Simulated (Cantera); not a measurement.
Thermodynamics of carbon deposition, reforming and gasification, feed CO + NH3

A closed system holds: 1 mol CO, 0.05 mol NH3, at 0.100 bar.

These are equilibrium values from Cantera (NASA tables, ideal gas, pure condensed phases), not measurements of a reactor. Candidate condensed phases: C, C6H6, C7H8, C8H18, H2O; 136 gas species. Rates play no part.

```
T (°C)   x CO    x H2    x N2     x CO2       x H     x H2O    x HCN    x CH4  n C(graphite)
------  -----  ------  ------  --------  --------  --------  -------  -------  -------------
925     0.907  0.0681  0.0228   0.00160   1.57e-7  0.000164  2.87e-6  7.44e-6        0.00193
1025    0.909  0.0681  0.0227  0.000437   8.85e-7   5.75e-5  8.00e-6  3.70e-6       0.000531
1125    0.909  0.0682  0.0227  0.000145   3.91e-6   2.35e-5  1.92e-5  2.03e-6       0.000161
1225    0.909  0.0681  0.0227   5.58e-5   1.42e-5   1.08e-5  4.10e-5  1.20e-6              0
1325    0.909  0.0681  0.0227   4.10e-5   4.39e-5   9.21e-6  4.73e-5  4.55e-7              0
1425    0.909  0.0681  0.0227   3.76e-5  0.000119   9.61e-6  4.48e-5  1.61e-7              0
1525    0.909  0.0680  0.0227   3.50e-5  0.000290   9.99e-6  4.26e-5  6.38e-8              0
```
x: gas mole fraction; n: condensed amount in mol.

From 925 °C to 1125 °C the condensed part is C(graphite). From 1225 °C to 1525 °C nothing is condensed. The main C-bearing gas is CO throughout.
